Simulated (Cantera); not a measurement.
# Adiabatic ignition

An adiabatic, constant-pressure homogeneous reactor starts with C2H4 : O2 : N2 = 1 : 1.58 : 5.94 (molar parts), at 1298 K and 101000 Pa.

Model: GRI-Mech 3.0 (53 species, 325 reactions), integrated in Cantera. GRI-Mech 3.0 was tuned for natural gas; its chemistry of ethylene as a main component is partial and can be far from experiment.

| t (s) | T (K) | x C2H4 | x O2 | x OH | x H2 | x H2O |
|---|---|---|---|---|---|---|
| 3.00e-6 | 1298 | 0.117 | 0.185 | 5.60e-12 | 6.01e-8 | 1.82e-11 |
| 1.19e-5 | 1298 | 0.117 | 0.185 | 4.64e-11 | 2.40e-7 | 5.18e-10 |
| 4.75e-5 | 1298 | 0.117 | 0.185 | 9.30e-9 | 1.24e-6 | 1.62e-7 |
| 0.000189 | 2715 | 3.49e-9 | 4.17e-5 | 0.00211 | 0.104 | 0.0907 |
| 0.000754 | 2673 | <1e-12 | 9.83e-5 | 0.00311 | 0.102 | 0.0885 |
| 0.00300 | 2662 | <1e-12 | 0.000116 | 0.00334 | 0.102 | 0.0880 |
| 0.0119 | 2662 | <1e-12 | 0.000116 | 0.00334 | 0.102 | 0.0880 |
| 0.0475 | 2662 | <1e-12 | 0.000116 | 0.00334 | 0.102 | 0.0880 |
| 0.189 | 2662 | <1e-12 | 0.000116 | 0.00334 | 0.102 | 0.0880 |
| 0.754 | 2662 | <1e-12 | 0.000116 | 0.00334 | 0.102 | 0.0880 |
| 3.00 | 2662 | <1e-12 | 0.000116 | 0.00334 | 0.102 | 0.0880 |
x: mole fraction; the columns are a selection and need not sum to one.

| Quantity | Result |
|---|---|
| time of steepest temperature rise | 0.112 ms |
| temperature at 3.00 s | 2662 K |
| equilibrium temperature | 2662 K |
| x(C2H4) at 3.00 s | <1e-12 (gas-phase equilibrium <1e-12) |
| x(O2) at 3.00 s | 0.000116 (gas-phase equilibrium 0.000116) |
| x(OH) at 3.00 s | 0.00334 (gas-phase equilibrium 0.00334) |
